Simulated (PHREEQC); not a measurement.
3.3 g of hydrous ferric oxide (600 m²/g; 0.2 weak and 0.005 strong sites per Fe, Dzombak-Morel constants, diffuse double layer) in 1 kg of water with 0.1 mol/kgw of an inert sodium salt, at 25 °C; the pH is set by adding NaOH or the inert anion's acid. O2 is buffered at 0.21 atm. CO2 from the air is kept out. Precipitation was switched off in this run.

Base run: PHREEQC, ion-association model, wateq4f.dat. Each further column changes one thing. The table gives surface charge σ (C/m²).

| pH | base | background salt from 0.1 to 0.01 mol/kgw | oxide from 3.3 to 16 g/kgw | 0.013 mol/kgw CdCl2 added |
|---|---|---|---|---|
| 3 | 0.364 | 0.332 | 0.364 | 0.365 |
| 3.67 | 0.343 | 0.266 | 0.346 | ___ |
| 4.33 | 0.292 | ___ | 0.297 | 0.302 |
| 5 | 0.216 | 0.117 | 0.220 | 0.229 |
| 5.67 | 0.142 | 0.068 | 0.144 | 0.156 |
| 6.33 | 0.086 | 0.037 | 0.087 | 0.110 |
| 7 | 0.045 | 0.017 | 0.045 | 0.107 |
| 7.67 | 0.016 | ___ | 0.016 | 0.110 |
| 8.33 | -0.008 | -0.003 | -0.008 | 0.110 |
| 9 | -0.034 | -0.013 | -0.035 | 0.108 |
| 9.67 | -0.071 | -0.029 | -0.071 | 0.098 |
| 10.33 | -0.121 | -0.056 | -0.123 | 0.078 |
| 11 | -0.191 | -0.102 | -0.194 | ___ |

Q: What belongs in the gaps?

A: 
- 3.67, 0.013 mol/kgw CdCl2 added: 0.348
- 4.33, background salt from 0.1 to 0.01 mol/kgw: 0.186
- 7.67, background salt from 0.1 to 0.01 mol/kgw: 0.006
- 11, 0.013 mol/kgw CdCl2 added: 0.050

The oxide is taken as insoluble; below pH 4 it would dissolve. In at least one series the solution becomes supersaturated in solids that the run did not let form, among them Cd(OH)2, CdOHCl.
